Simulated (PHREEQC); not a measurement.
PHREEQC input (ion-association model, phreeqc.dat):

```
SOLUTION 1
  temp 25
  units mol/kgw
  pH 7 charge
  F 0.744
  N(-3) 0.252
  Si 0.12
  Cl 0.0012
END
```

Output:

```
Initial solution 1.

-----------------------------Solution composition------------------------------

	Elements           Molality       Moles

	Cl                1.200e-03   1.200e-03
	F                 7.440e-01   7.440e-01
	N(-3)             2.520e-01   2.520e-01
	Si                1.200e-01   1.200e-01

----------------------------Description of solution----------------------------

                                       pH  =   2.970      Charge balance
                                       pe  =   4.000
    Specific Conductance (µS/cm,  25°C)  = 14731
                        Density (g/cm³)  =   1.00887
                               Volume (L)  =   1.01312
                        Activity of water  =   0.993
                 Ionic strength (mol/kgw)  =   3.734e-01
                       Mass of water (kg)  =   1.000e+00
                 Total alkalinity (eq/kg)  =  -4.932e-01
                       Temperature (°C)  =  25.00
                  Electrical balance (eq)  =   6.927e-12
 Percent error, 100*(Cat-|An|)/(Cat+|An|)  =   0.00
                               Iterations  =  36
                                  Total H  = 1.120336e+02
                                  Total O  = 5.550622e+01

----------------------------Distribution of species----------------------------

                                               Log       Log       Log    mole V
   Species          Molality    Activity  Molality  Activity     Gamma  cm³/mol

   H+              1.385e-03   1.073e-03    -2.859    -2.970    -0.111      0.00
   OH-             1.429e-11   9.373e-12   -10.845   -11.028    -0.183     -3.15
   H2O             5.551e+01   9.932e-01     1.744    -0.003     0.000     18.07
Cl            1.200e-03
   Cl-             1.200e-03   8.040e-04    -2.921    -3.095    -0.174     18.61
F             7.440e-01
   SiF6-2          1.200e-01   2.864e-02    -0.921    -1.543    -0.622     44.76
   F-              1.169e-02   7.668e-03    -1.932    -2.115    -0.183     -0.77
   HF              1.132e-02   1.233e-02    -1.946    -1.909     0.037     12.50
   HF2-            4.967e-04   3.629e-04    -3.304    -3.440    -0.136     22.61
H(0)          1.495e-17
   H2              7.473e-18   8.144e-18   -17.127   -17.089     0.037     28.61
N(-3)         2.520e-01
   NH4+            2.520e-01   1.563e-01    -0.599    -0.806    -0.208     18.34
   NH3             7.619e-08   8.303e-08    -7.118    -7.081     0.037     24.42
O(0)          0.000e+00
   O2              0.000e+00   0.000e+00   -58.245   -58.208     0.037     30.40
Si            1.200e-01
   SiF6-2          1.200e-01   2.864e-02    -0.921    -1.543    -0.622     44.76
   H4SiO4          6.281e-08   6.845e-08    -7.202    -7.165     0.037     52.08
   H3SiO4-         1.401e-14   9.410e-15   -13.854   -14.026    -0.173     28.52
   H2SiO4-2        2.366e-24   5.968e-25   -23.626   -24.224    -0.598     (0)

------------------------------Saturation indices-------------------------------

  Phase               SI** log IAP   log K(298 K,   1 atm)

  Chalcedony       -3.61     -7.16   -3.55  SiO2
  H2(g)           -13.99    -17.09   -3.10  H2
  H2O(g)           -1.51     -0.00    1.50  H2O
  NH3(g)           -8.88     -7.08    1.80  NH3
  O2(g)           -55.32    -58.21   -2.89  O2
  Quartz           -3.18     -7.16   -3.98  SiO2
  SiO2(a)          -4.45     -7.16   -2.71  SiO2

**For a gas, SI = log10(fugacity). Fugacity = pressure * phi / 1 atm.
  For ideal gases, phi = 1.
```

Precipitation was switched off in this run. SiF6-2 is the database's only silicon fluoride. Rows of some solids may be left out of the saturation table. The pe isn't typed and stays at its default of 4, so the indices of metals, sulfur and redox gases mean little. The printed conductance leaves out ions that have no diffusion coefficient in the database.
